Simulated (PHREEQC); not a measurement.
Consider water at 25 °C with 0.0093 mol/kgw HF and 0.024 mol/kgw (NH4)2SiF6. Closed to the air; pH follows from the charge balance.

All values are PHREEQC results (ion-association model, phreeqc.dat), not measurements.

Give the saturation index SI = log(IAP/K) of Quartz (SiO2), Chalcedony (SiO2), before anything precipitates. Which could form?

Quartz -1.42; Chalcedony -1.85. All of them are undersaturated. (pH 2.65.)

SiF6-2 is the database's only silicon fluoride.

A positive SI says that a solid can form, not how fast.
